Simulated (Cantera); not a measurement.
Reactions in the system H-N-O-Zr

Cantera with NASA thermochemical tables; ideal gases at 1 bar, condensed phases pure. Values are per mole of reaction as written; species without (g) are pure solids or liquids, kept so even where they would boil at 1 bar. ZrN: taken at fixed stoichiometry.

3 OH(g) + ZrN ⇌ ZrO2 + NH3(g) + O(g)

```json
[
 {"T (K)": "300", "ΔH° (kJ)": "-647.1", "ΔS° (J/K)": "-186.0", "ΔG° (kJ)": "-591.2", "log10 K": "102.94", "condensed phases": "ZrN(s), ZrO2(monoclinic)"},
 {"T (K)": "2098", "ΔH° (kJ)": "-634.3", "ΔS° (J/K)": "-180.4", "ΔG° (kJ)": "-255.9", "log10 K": "6.37", "condensed phases": "ZrN(s), ZrO2(tetragonal)"},
 {"T (K)": "2148", "ΔH° (kJ)": "-634.2", "ΔS° (J/K)": "-180.3", "ΔG° (kJ)": "-246.9", "log10 K": "6.00", "condensed phases": "ZrN(s), ZrO2(tetragonal)"},
 {"T (K)": "2198", "ΔH° (kJ)": "-634.1", "ΔS° (J/K)": "-180.3", "ΔG° (kJ)": "-237.9", "log10 K": "5.65", "condensed phases": "ZrN(s), ZrO2(tetragonal)"},
 {"T (K)": "2248", "ΔH° (kJ)": "-634.0", "ΔS° (J/K)": "-180.2", "ΔG° (kJ)": "-228.9", "log10 K": "5.32", "condensed phases": "ZrN(s), ZrO2(tetragonal)"},
 {"T (K)": "2298", "ΔH° (kJ)": "-634.0", "ΔS° (J/K)": "-180.2", "ΔG° (kJ)": "-219.8", "log10 K": "5.00", "condensed phases": "ZrN(s), ZrO2(tetragonal)"},
 {"T (K)": "2348", "ΔH° (kJ)": "-633.9", "ΔS° (J/K)": "-180.2", "ΔG° (kJ)": "-210.8", "log10 K": "4.69", "condensed phases": "ZrN(s), ZrO2(tetragonal)"},
 {"T (K)": "2398", "ΔH° (kJ)": "-633.9", "ΔS° (J/K)": "-180.2", "ΔG° (kJ)": "-201.8", "log10 K": "4.40", "condensed phases": "ZrN(s), ZrO2(tetragonal)"},
 {"T (K)": "2448", "ΔH° (kJ)": "-633.9", "ΔS° (J/K)": "-180.2", "ΔG° (kJ)": "-192.8", "log10 K": "4.11", "condensed phases": "ZrN(s), ZrO2(tetragonal)"},
 {"T (K)": "2498", "ΔH° (kJ)": "-633.9", "ΔS° (J/K)": "-180.2", "ΔG° (kJ)": "-183.8", "log10 K": "3.84", "condensed phases": "ZrN(s), ZrO2(tetragonal)"}
]
```
